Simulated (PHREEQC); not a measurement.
Part of a PHREEQC output (ion-association model, wateq4f.dat) (species under 1e-09 mol/kgw left out):

```
Initial solution 1.

-----------------------------Solution composition------------------------------

	Elements           Molality       Moles

	Ag                3.400e-02   3.400e-02
	Ca                2.600e-04   2.600e-04
	Cl                7.400e-05   7.400e-05
	F                 6.300e-05   6.300e-05
	K                 6.300e-05   6.300e-05
	Ni                3.700e-05   3.700e-05
	S(6)              1.726e-02   1.726e-02

----------------------------Description of solution----------------------------

                                       pH  =   6.855      Charge balance
                                       pe  =   4.000
                        Activity of water  =   0.999
                 Ionic strength (mol/kgw)  =   4.416e-02
                       Mass of water (kg)  =   1.000e+00
                 Total alkalinity (eq/kg)  =   7.616e-19
                       Temperature (°C)  =  25.00
                  Electrical balance (eq)  =   2.082e-17
 Percent error, 100*(Cat-|An|)/(Cat+|An|)  =   0.00
                               Iterations  =   5
                                  Total H  = 1.110124e+02
                                  Total O  = 5.557526e+01

----------------------------Distribution of species----------------------------

                                               Log       Log       Log    mole V
   Species          Molality    Activity  Molality  Activity     Gamma  cm³/mol

   H+              1.626e-07   1.396e-07    -6.789    -6.855    -0.066      0.00
   OH-             8.740e-08   7.164e-08    -7.059    -7.145    -0.086     (0)
   H2O             5.551e+01   9.992e-01     1.744    -0.000     0.000     18.07
Ag            3.400e-02
   Ag+             3.016e-02   2.498e-02    -1.521    -1.602    -0.082     (0)
   AgSO4-          3.763e-03   3.117e-03    -2.424    -2.506    -0.082     (0)
   AgCl            7.207e-05   7.280e-05    -4.142    -4.138     0.004     (0)
   AgF             2.793e-06   2.822e-06    -5.554    -5.549     0.004     (0)
   AgOH            1.770e-07   1.788e-07    -6.752    -6.748     0.004     (0)
   AgCl2-          1.375e-08   1.139e-08    -7.862    -7.943    -0.082     (0)
Ca            2.600e-04
   Ca+2            1.608e-04   7.849e-05    -3.794    -4.105    -0.311     (0)
   CaSO4           9.918e-05   1.002e-04    -4.004    -3.999     0.004     (0)
   CaF+            4.030e-08   3.370e-08    -7.395    -7.472    -0.078     (0)
Cl            7.400e-05
   AgCl            7.207e-05   7.280e-05    -4.142    -4.138     0.004     (0)
   Cl-             1.906e-06   1.565e-06    -5.720    -5.806    -0.086     (0)
   AgCl2-          1.375e-08   1.139e-08    -7.862    -7.943    -0.082     (0)
F             6.300e-05
   F-              6.014e-05   4.930e-05    -4.221    -4.307    -0.086     (0)
   AgF             2.793e-06   2.822e-06    -5.554    -5.549     0.004     (0)
   CaF+            4.030e-08   3.370e-08    -7.395    -7.472    -0.078     (0)
   NiF+            1.307e-08   1.082e-08    -7.884    -7.966    -0.082     (0)
   HF              1.022e-08   1.032e-08    -7.991    -7.986     0.004     (0)
K             6.300e-05
   K+              6.033e-05   4.953e-05    -4.219    -4.305    -0.086     (0)
   KSO4-           2.665e-06   2.227e-06    -5.574    -5.652    -0.078     (0)
Ni            3.700e-05
   Ni+2            2.338e-05   1.100e-05    -4.631    -4.958    -0.327     (0)
   NiSO4           1.359e-05   1.373e-05    -4.867    -4.862     0.004     (0)
   NiOH+           1.312e-08   1.087e-08    -7.882    -7.964    -0.082     (0)
   NiF+            1.307e-08   1.082e-08    -7.884    -7.966    -0.082     (0)
   Ni(SO4)2-2      1.002e-08   4.716e-09    -7.999    -8.326    -0.327     (0)
S(6)          1.726e-02
   SO4-2           1.338e-02   6.398e-03    -1.873    -2.194    -0.320     (0)
   AgSO4-          3.763e-03   3.117e-03    -2.424    -2.506    -0.082     (0)
   CaSO4           9.918e-05   1.002e-04    -4.004    -3.999     0.004     (0)
   NiSO4           1.359e-05   1.373e-05    -4.867    -4.862     0.004     (0)
   KSO4-           2.665e-06   2.227e-06    -5.574    -5.652    -0.078     (0)
   HSO4-           1.048e-07   8.685e-08    -6.979    -7.061    -0.082     (0)
   Ni(SO4)2-2      1.002e-08   4.716e-09    -7.999    -8.326    -0.327     (0)

------------------------------Saturation indices-------------------------------

  Phase               SI** log IAP   log K(298 K,   1 atm)

  Ag2O             -2.07     10.51   12.58  Ag2O
  AgF:4H2O         -6.46     -5.91    0.55  AgF:4H2O
  AgMetal           7.91     -5.60  -13.51  Ag
  Bunsenite        -3.70      8.75   12.45  NiO
  Cerargyrite       2.34     -7.41   -9.75  AgCl
  Fluorite         -2.12    -12.72  -10.60  CaF2
  Gypsum           -1.72     -6.30   -4.58  CaSO4:2H2O
  H2(g)           -21.71    -24.86   -3.15  H2
  H2O(g)           -1.51     -0.00    1.51  H2O
  Morenosite       -4.79     -7.15   -2.36  NiSO4:7H2O
  Ni(OH)2          -2.05      8.75   10.80  Ni(OH)2
  Ni4(OH)6SO4     -12.90     19.10   32.00  Ni4(OH)6SO4
  O2(g)           -39.77    -42.66   -2.89  O2
  Portlandite     -13.20      9.60   22.80  Ca(OH)2
  Retgersite       -5.11     -7.15   -2.04  NiSO4:6H2O

**For a gas, SI = log10(fugacity). Fugacity = pressure * phi / 1 atm.
  For ideal gases, phi = 1.
```

Question: What share of the Ag does its main species hold, and what mean charge does dissolved Ag carry?

Answer: Ag+ holds 89 % of the Ag; over all its species the charge per Ag is 0.78.

Precipitation was switched off in this run. Saturation is exceeded, for instance for Cerargyrite; the values hold only as long as no solid forms. Complexes and solids missing from the database can't appear. Rows of some solids may be left out of the saturation table. The pe isn't typed and stays at its default of 4, so the indices of metals, sulfur and redox gases mean little.
